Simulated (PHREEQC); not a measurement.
Dissolve 0.0016 mol/kgw FeSO4, 1.65e-05 mol/kgw CaCl2 and 2.3e-05 mol/kgw Na2SO4 at 20 °C. Closed to the air; pH follows from the charge balance.

Computed with PHREEQC (ion-association model, phreeqc.dat).

Problem. Give the saturation index SI = log(IAP/K) of Melanterite (FeSO4:7H2O), Gypsum (CaSO4:2H2O), before anything precipitates. Which could form?

Solution. Melanterite -3.69; Gypsum -3.37. All of them are undersaturated. (pH 6.33.)
